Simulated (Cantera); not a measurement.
Charge: 1 mol Ti(NMe2)4, 0.39 mol O2, 22 mol H2, equilibrated at 1398.15 K and 10000 Pa.

These are equilibrium values from Cantera (NASA tables, ideal gas, pure condensed phases), not measurements of a reactor. Candidate condensed phases: C, C6H6, C7H8, C8H18, H2O, Ti, TiC, TiN, TiO, TiO2, Ti2O3, Ti3O5, Ti4O7; 139 gas species. The feed counts by its element totals alone. TiN: taken at fixed stoichiometry. The numbers say what is thermodynamically allowed, not how fast it happens.

Base state: H2 0.937, N2 0.0413, CO 0.0215, CH4 0.000383, HCN 9.62e-5, H 1.45e-5 (mole fractions); condensed: C(graphite) + TiN(s).

Q: What changes in the equilibrium state with this change: temperature from 1398.15 K to 2123.15 K?

A: 
```csv
species,before,after
H2,0.937,0.910
N2,0.0413,0.0514
CO,0.0215,0.0211
H,1.45e-5,0.0108
C2H2 (acetylene),2.30e-6,0.00151
HNC,1.14e-6,0.000353
HCN,9.62e-5,0.00503
CH4,0.000383,2.59e-5
"C(graphite), mol",7.20,5.91
"TiN(s), mol",1.00,0
"TiC(s), mol",0,1.000
```
TiC: taken at fixed stoichiometry.
